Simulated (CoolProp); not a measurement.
CHF3 (R23) at 449.47 K and 12.7 MPa flows at 0.4 m/s in a round tube of 20 mm bore and 0.25 µm roughness, fully developed (64/Re and Nu = 3.66 if laminar; Colebrook and Gnielinski if turbulent). Each further row changes one setting.

Values from CoolProp's reference Helmholtz-energy equation of state, Penoncello 2003.

```
case              Reynolds number  Darcy friction factor  pressure drop (Pa/m)  heat-transfer coefficient (W/(m² K))  mass flow (kg/h)
----------------  ---------------  ---------------------  --------------------  ------------------------------------  ----------------
as stated                   82000                 0.0188                     ?                                   335                 ?
velocity 0.8 m/s           164000                      ?                  74.4                                   585               257
diameter 40 mm             164000                      ?                  9.28                                   292               515
```

Question: What belongs in the gaps?

Answer: 
- as stated, pressure drop (Pa/m): 21.4
- as stated, mass flow (kg/h): 129
- velocity 0.8 m/s, Darcy friction factor: 0.0164
- diameter 40 mm, Darcy friction factor: 0.0163

Viscosity comes from a separate model (Shan 2000). Thermal conductivity comes from a separate model (Shan 2000).
